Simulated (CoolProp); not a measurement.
A simple Rankine cycle with R1234ze(E): condensing at 303.15 K, boiler at 2.09 MPa, turbine inlet 357 K, turbine efficiency 0.7, pump efficiency 0.6, no recuperator. Each further row changes one setting.

Values from CoolProp's reference Helmholtz-energy equation of state, Thol 2016.

| case | thermal efficiency (%) | net work (kJ/kg) | heat in (kJ/kg) | turbine exit temperature (K) | volume ratio over the turbine |
|---|---|---|---|---|---|
| as stated | 7.7 | 14.5 | 188 | 313.5 | 4.27 |
| turbine inlet 377 K | 7.9 | 17.0 | 215 | 338.4 | 3.96 |
| condensing temperature 295.15 K | 8.8 | 17.6 | 199 | 307.7 | 5.47 |
| boiler pressure 1.46 MPa | 6.1 | 12.3 | 203 | 330.5 | 2.67 |
| turbine efficiency 0.6 | 6.4 | 12.1 | 188 | 315.9 | 4.32 |
